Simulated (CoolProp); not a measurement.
1-butene at 298.15 K and 0.0217 MPa is throttled through a valve to 0.0125 MPa with no heat exchange. Each further row changes one setting.

Model: reference Helmholtz-energy equation of state, Lemmon 2005, in CoolProp. It is a short technical equation, of lower accuracy than the large ones.

```json
[
 {"case": "as stated", "temperature change (K)": "…", "final density (kg/m³)": "0.284"},
 {"case": "outlet pressure 0.00375 MPa", "temperature change (K)": "…", "final density (kg/m³)": "…"},
 {"case": "outlet pressure 0.0163 MPa", "temperature change (K)": "…", "final density (kg/m³)": "…"}
]
```

### Question
Complete the blanks.

### Answer

- as stated, temperature change (K): -0.3
- outlet pressure 0.00375 MPa, temperature change (K): -0.5
- outlet pressure 0.00375 MPa, final density (kg/m³): 0.0851
- outlet pressure 0.0163 MPa, temperature change (K): -0.1
- outlet pressure 0.0163 MPa, final density (kg/m³): 0.371
